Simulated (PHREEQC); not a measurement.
PHREEQC input (ion-association model, phreeqc.dat):

```
SOLUTION 1
  temp 25
  units mmol/kgw
  pH 7 charge
  Na 67.3
  C(4) 33.42
  S(6) 3.2
  Li 6.4
END
```

Output (species under 1e-08 mol/kgw left out):

```
Initial solution 1.

-----------------------------Solution composition------------------------------

	Elements           Molality       Moles

	C(4)              3.342e-02   3.342e-02
	Li                6.400e-03   6.400e-03
	Na                6.730e-02   6.730e-02
	S(6)              3.200e-03   3.200e-03

----------------------------Description of solution----------------------------

                                       pH  =  11.190      Charge balance
                                       pe  =   4.000
    Specific Conductance (µS/cm,  25°C)  = 5774
                        Density (g/cm³)  =   1.00106
                               Volume (L)  =   1.00288
                        Activity of water  =   0.998
                 Ionic strength (mol/kgw)  =   8.888e-02
                       Mass of water (kg)  =   1.000e+00
                 Total alkalinity (eq/kg)  =   6.730e-02
                       Total CO2 (mol/kg)  =   3.342e-02
                       Temperature (°C)  =  25.00
                  Electrical balance (eq)  =   1.086e-11
 Percent error, 100*(Cat-|An|)/(Cat+|An|)  =   0.00
                               Iterations  =   8
                                  Total H  = 1.110160e+02
                                  Total O  = 5.562131e+01

----------------------------Distribution of species----------------------------

                                               Log       Log       Log    mole V
   Species          Molality    Activity  Molality  Activity     Gamma  cm³/mol

   OH-             2.033e-03   1.566e-03    -2.692    -2.805    -0.113     -3.76
   H2O             5.551e+01   9.983e-01     1.744    -0.001     0.000     18.07
C(4)          3.342e-02
   CO3-2           2.228e-02   8.913e-03    -1.652    -2.050    -0.398     -4.22
   NaCO3-          9.571e-03   7.541e-03    -2.019    -2.123    -0.104     -0.36
   HCO3-           1.542e-03   1.226e-03    -2.812    -2.911    -0.099     25.14
   NaHCO3          3.070e-05   3.133e-05    -4.513    -4.504     0.009      1.80
   CO2             1.746e-08   1.782e-08    -7.758    -7.749     0.009     34.43
Li            6.400e-03
   Li+             6.369e-03   5.108e-03    -2.196    -2.292    -0.096     -1.16
   LiSO4-          3.117e-05   2.464e-05    -4.506    -4.608    -0.102     (0)
Na            6.730e-02
   Na+             5.738e-02   4.544e-02    -1.241    -1.343    -0.101     -1.11
   NaCO3-          9.571e-03   7.541e-03    -2.019    -2.123    -0.104     -0.36
   NaSO4-          3.164e-04   2.516e-04    -3.500    -3.599    -0.099     16.14
   NaHCO3          3.070e-05   3.133e-05    -4.513    -4.504     0.009      1.80
S(6)          3.200e-03
   SO4-2           2.852e-03   1.105e-03    -2.545    -2.957    -0.412     15.52
   NaSO4-          3.164e-04   2.516e-04    -3.500    -3.599    -0.099     16.14
   LiSO4-          3.117e-05   2.464e-05    -4.506    -4.608    -0.102     (0)

------------------------------Saturation indices-------------------------------

  Phase               SI** log IAP   log K(298 K,   1 atm)

  CO2(g)           -6.28     -7.75   -1.47  CO2
  H2(g)           -30.43    -33.53   -3.10  H2
  H2O(g)           -1.50     -0.00    1.50  H2O
  O2(g)           -22.43    -25.32   -2.89  O2

**For a gas, SI = log10(fugacity). Fugacity = pressure * phi / 1 atm.
  For ideal gases, phi = 1.
```

This is a speciation only: nothing precipitates in the calculation. Complexes and solids missing from the database can't appear. Rows of some solids may be left out of the saturation table. The pe isn't typed and stays at its default of 4, so the indices of metals, sulfur and redox gases mean little.
